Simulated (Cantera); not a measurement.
Cantera run:

```python
import numpy as np
import cantera as ct

gas_names = """
    O2 S2
""".split()
cond_names = """
    Fe(c) FeO(s) FeS(c) Fe2O3(s) Fe3O4(s)
""".split()


# ... load() reads the species with a 1 bar reference pressure and builds the phases ...
species = {s.name: s for s in load("nasa_gas.yaml", gas_names) + load("nasa_condensed.yaml", cond_names)}
T = 1350
g = {n: (s.thermo.h(T) - T * s.thermo.s(T)) / (ct.gas_constant * T * np.log(10)) for n, s in species.items()}
valid = cond_names  # the entries whose range holds T


def stable(la, lb):
    # potentials (over RT ln 10) of the two non-metals from log10 p(O2) and log10 p(S2) in bar
    mu = {}
    mu["O"] = (g["O2"] + la) / 2
    mu["S"] = (g["S2"] + lb) / 2
    cost = {}
    for n in valid:
        c = species[n].composition
        cost[n] = (g[n] - sum(c.get(e, 0) * m for e, m in mu.items())) / c["Fe"]
    return min(cost, key=cost.get)


results = []
for lb in [0, -1.6, -3.2, -4.8, -6.4, -8, -9.6, -11.2, -12.8, -14.4, -16]:
    row = [stable(la, lb) for la in [-25, -23.6, -22.2, -20.8, -19.4, -18.1, -16.7, -15.3, -13.9, -12.5, -11.1, -9.7, -8.3, -6.9, -5.6, -4.2, -2.8, -1.4, 0]]
    results.append(row)
    print(f"{lb:6.1f}  " + " ".join(f"{valid.index(n):x}" for n in row))
print("key: " + ", ".join(f"{i:x} {n}" for i, n in enumerate(valid)))
```

Output:

```
   0.0  2 2 2 2 2 2 2 2 2 2 2 2 4 4 4 4 3 3 3
  -1.6  2 2 2 2 2 2 2 2 2 2 2 4 4 4 4 4 3 3 3
  -3.2  2 2 2 2 2 2 2 2 2 2 1 4 4 4 4 4 3 3 3
  -4.8  2 2 2 2 2 2 2 2 2 1 1 4 4 4 4 4 3 3 3
  -6.4  0 0 0 0 0 0 0 0 1 1 1 4 4 4 4 4 3 3 3
  -8.0  0 0 0 0 0 0 0 0 1 1 1 4 4 4 4 4 3 3 3
  -9.6  0 0 0 0 0 0 0 0 1 1 1 4 4 4 4 4 3 3 3
 -11.2  0 0 0 0 0 0 0 0 1 1 1 4 4 4 4 4 3 3 3
 -12.8  0 0 0 0 0 0 0 0 1 1 1 4 4 4 4 4 3 3 3
 -14.4  0 0 0 0 0 0 0 0 1 1 1 4 4 4 4 4 3 3 3
 -16.0  0 0 0 0 0 0 0 0 1 1 1 4 4 4 4 4 3 3 3
key: 0 Fe(c), 1 FeO(s), 2 FeS(c), 3 Fe2O3(s), 4 Fe3O4(s)
```

Cantera with NASA thermochemical tables; ideal gases at 1 bar, condensed phases pure. FeO, FeS: taken at fixed stoichiometry. Part of the grid cannot be reached: there another gas would pass 10 bar, or a non-metal would condense.
